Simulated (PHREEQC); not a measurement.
PHREEQC input (ion-association model, phreeqc.dat):

```
SOLUTION 1
  temp 25
  units mmol/kgw
  pH 7 charge
  Br 0.055
END
```

Output (species under 1e-12 mol/kgw left out):

```
Initial solution 1.

-----------------------------Solution composition------------------------------

	Elements           Molality       Moles

	Br                5.500e-05   5.500e-05

----------------------------Description of solution----------------------------

                                       pH  =   4.263      Charge balance
                                       pe  =   4.000
    Specific Conductance (µS/cm,  25°C)  = 23
                        Density (g/cm³)  =   0.99705
                               Volume (L)  =   1.00297
                        Activity of water  =   1.000
                 Ionic strength (mol/kgw)  =   5.500e-05
                       Mass of water (kg)  =   1.000e+00
                 Total alkalinity (eq/kg)  =  -5.500e-05
                       Temperature (°C)  =  25.00
                  Electrical balance (eq)  =   5.572e-17
 Percent error, 100*(Cat-|An|)/(Cat+|An|)  =   0.00
                               Iterations  =   9
                                  Total H  = 1.110125e+02
                                  Total O  = 5.550622e+01

----------------------------Distribution of species----------------------------

                                               Log       Log       Log    mole V
   Species          Molality    Activity  Molality  Activity     Gamma  cm³/mol

   H+              5.500e-05   5.453e-05    -4.260    -4.263    -0.004      0.00
   OH-             1.872e-10   1.856e-10    -9.728    -9.731    -0.004     -4.13
   H2O             5.551e+01   1.000e+00     1.744    -0.000     0.000     18.07
Br            5.500e-05
   Br-             5.500e-05   5.453e-05    -4.260    -4.263    -0.004     24.54

------------------------------Saturation indices-------------------------------

  Phase               SI** log IAP   log K(298 K,   1 atm)

  H2(g)           -16.58    -19.68   -3.10  H2
  H2O(g)           -1.50     -0.00    1.50  H2O
  O2(g)           -50.13    -53.03   -2.89  O2

**For a gas, SI = log10(fugacity). Fugacity = pressure * phi / 1 atm.
  For ideal gases, phi = 1.
```

No solid was allowed to form. Rows of some solids may be left out of the saturation table. The pe isn't typed and stays at its default of 4, so the indices of metals, sulfur and redox gases mean little.
